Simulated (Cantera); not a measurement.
Reactions in the system H-K-O-S

Source: NASA polynomial tables (part measured, part estimated), evaluated in Cantera. Values are per mole of reaction as written; species without (g) are pure solids or liquids, kept so even where they would boil at 1 bar.

2 KOH(g) + O2(g) + 2 S = K2SO4 + H2S(g)

| T (K) | ΔH° (kJ) | ΔS° (J/K) | ΔG° (kJ) | log10 K |
|---|---|---|---|---|
| 423 | -998.1 | -374.1 | -839.8 | 103.71 |
| 473 | -999.2 | -376.6 | -821.1 | 90.67 |
| 523 | -1000.1 | -378.5 | -802.2 | 80.12 |
| 573 | -1000.6 | -379.4 | -783.2 | 71.40 |
| 623 | -1000.5 | -379.2 | -764.3 | 64.08 |
| 673 | -999.8 | -378.0 | -745.3 | 57.85 |
| 723 | -998.5 | -376.2 | -726.5 | 52.49 |
| 773 | -996.8 | -374.0 | -707.7 | 47.82 |
| 823 | -994.9 | -371.5 | -689.1 | 43.74 |

S2(g) + 12 KOH(g) = 2 SO3(g) + 12 K + 6 H2O(g)

```
T (K)  ΔH° (kJ)  ΔS° (J/K)  ΔG° (kJ)  log10 K
-----  --------  ---------  --------  -------
423       455.8     -539.4     684.0   -84.46
473       458.4     -533.6     710.8   -78.50
523       460.8     -528.7     737.4   -73.64
573       463.2     -524.5     763.7   -69.62
623       465.5     -520.6     789.8   -66.22
673       467.9     -516.9     815.8   -63.31
723       470.3     -513.4     841.5   -60.80
773       472.9     -509.9     867.1   -58.59
823       475.7     -506.5     892.5   -56.65
```

KOH = K(g) + H(g) + O(g)

```json
[
 {"T (K)": "423", "ΔH° (kJ)": "980.2", "ΔS° (J/K)": "355.3", "ΔG° (kJ)": "829.9", "log10 K": "-102.48", "condensed phases": "KOH(s)"},
 {"T (K)": "473", "ΔH° (kJ)": "979.6", "ΔS° (J/K)": "353.9", "ΔG° (kJ)": "812.2", "log10 K": "-89.69", "condensed phases": "KOH(s)"},
 {"T (K)": "523", "ΔH° (kJ)": "972.3", "ΔS° (J/K)": "339.8", "ΔG° (kJ)": "794.6", "log10 K": "-79.36", "condensed phases": "KOH(s)"},
 {"T (K)": "573", "ΔH° (kJ)": "971.5", "ΔS° (J/K)": "338.3", "ΔG° (kJ)": "777.6", "log10 K": "-70.89", "condensed phases": "KOH(s)"},
 {"T (K)": "623", "ΔH° (kJ)": "970.7", "ΔS° (J/K)": "337.0", "ΔG° (kJ)": "760.8", "log10 K": "-63.78", "condensed phases": "KOH(s)"},
 {"T (K)": "673", "ΔH° (kJ)": "969.9", "ΔS° (J/K)": "335.8", "ΔG° (kJ)": "743.9", "log10 K": "-57.74", "condensed phases": "KOH(s)"},
 {"T (K)": "723", "ΔH° (kJ)": "960.3", "ΔS° (J/K)": "321.7", "ΔG° (kJ)": "727.7", "log10 K": "-52.58", "condensed phases": "KOH(l)"},
 {"T (K)": "773", "ΔH° (kJ)": "959.3", "ΔS° (J/K)": "320.3", "ΔG° (kJ)": "711.7", "log10 K": "-48.09", "condensed phases": "KOH(l)"},
 {"T (K)": "823", "ΔH° (kJ)": "958.3", "ΔS° (J/K)": "319.0", "ΔG° (kJ)": "695.7", "log10 K": "-44.16", "condensed phases": "KOH(l)"}
]
```
